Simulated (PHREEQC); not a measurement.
PHREEQC input (ion-association model, wateq4f.dat):

```
SOLUTION 1
  temp 25
  units mol/kgw
  pH 7 charge
  S(6) 0.28516
  Zn 0.025
  Na 0.52
END
```

Output (species under 1e-08 mol/kgw left out):

```
Initial solution 1.

-----------------------------Solution composition------------------------------

	Elements           Molality       Moles

	Na                5.200e-01   5.200e-01
	S(6)              2.852e-01   2.852e-01
	Zn                2.500e-02   2.500e-02

----------------------------Description of solution----------------------------

                                       pH  =   4.293      Charge balance
                                       pe  =   4.000
                        Activity of water  =   0.988
                 Ionic strength (mol/kgw)  =   6.506e-01
                       Mass of water (kg)  =   1.000e+00
                 Total alkalinity (eq/kg)  =  -3.200e-04
                       Temperature (°C)  =  25.00
                  Electrical balance (eq)  =  -1.765e-13
 Percent error, 100*(Cat-|An|)/(Cat+|An|)  =  -0.00
                               Iterations  =   9
                                  Total H  = 1.110128e+02
                                  Total O  = 5.664686e+01

----------------------------Distribution of species----------------------------

                                               Log       Log       Log    mole V
   Species          Molality    Activity  Molality  Activity     Gamma  cm³/mol

   H+              6.734e-05   5.090e-05    -4.172    -4.293    -0.122      0.00
   H2O             5.551e+01   9.877e-01     1.744    -0.005     0.000     18.07
Na            5.200e-01
   Na+             4.432e-01   3.131e-01    -0.353    -0.504    -0.151     (0)
   NaSO4-          7.680e-02   5.202e-02    -1.115    -1.284    -0.169     (0)
S(6)          2.852e-01
   SO4-2           1.796e-01   3.315e-02    -0.746    -1.480    -0.734     (0)
   NaSO4-          7.680e-02   5.202e-02    -1.115    -1.284    -0.169     (0)
   Zn(SO4)2-2      9.561e-03   2.936e-03    -2.020    -2.532    -0.513     (0)
   ZnSO4           9.382e-03   1.090e-02    -2.028    -1.963     0.065     (0)
   HSO4-           2.527e-04   1.640e-04    -3.597    -3.785    -0.188     (0)
Zn            2.500e-02
   Zn(SO4)2-2      9.561e-03   2.936e-03    -2.020    -2.532    -0.513     (0)
   ZnSO4           9.382e-03   1.090e-02    -2.028    -1.963     0.065     (0)
   Zn+2            6.057e-03   1.402e-03    -2.218    -2.853    -0.635     (0)
   ZnOH+           4.008e-08   2.984e-08    -7.397    -7.525    -0.128     (0)

------------------------------Saturation indices-------------------------------

  Phase               SI** log IAP   log K(298 K,   1 atm)

  Bianchite        -2.60     -4.36   -1.76  ZnSO4:6H2O
  Goslarite        -2.41     -4.37   -1.96  ZnSO4:7H2O
  H2(g)           -16.59    -19.74   -3.15  H2
  H2O(g)           -1.52     -0.01    1.51  H2O
  Mirabilite       -1.43     -2.54   -1.11  Na2SO4:10H2O
  O2(g)           -50.03    -52.92   -2.89  O2
  Thenardite       -2.31     -2.49   -0.18  Na2SO4
  Zincite(c)       -5.41      5.73   11.14  ZnO
  Zincosite        -7.34     -4.33    3.01  ZnSO4
  Zn(OH)2-a        -6.73      5.72   12.45  Zn(OH)2
  Zn(OH)2-b        -6.03      5.72   11.75  Zn(OH)2
  Zn(OH)2-c        -6.48      5.72   12.20  Zn(OH)2
  Zn(OH)2-e        -5.78      5.72   11.50  Zn(OH)2
  Zn(OH)2-g        -5.99      5.72   11.71  Zn(OH)2
  Zn2(OH)2SO4      -6.11      1.39    7.50  Zn2(OH)2SO4
  Zn3O(SO4)2      -21.96     -2.94   19.02  ZnO:2ZnSO4
  Zn4(OH)6SO4     -15.56     12.84   28.40  Zn4(OH)6SO4
  ZnMetal         -36.61    -10.85   25.76  Zn
  ZnO(a)           -5.58      5.73   11.31  ZnO
  ZnSO4:H2O        -3.77     -4.34   -0.57  ZnSO4:H2O

**For a gas, SI = log10(fugacity). Fugacity = pressure * phi / 1 atm.
  For ideal gases, phi = 1.
```

This is a speciation only: nothing precipitates in the calculation. Rows of some solids may be left out of the saturation table. The pe isn't typed and stays at its default of 4, so the indices of metals, sulfur and redox gases mean little.
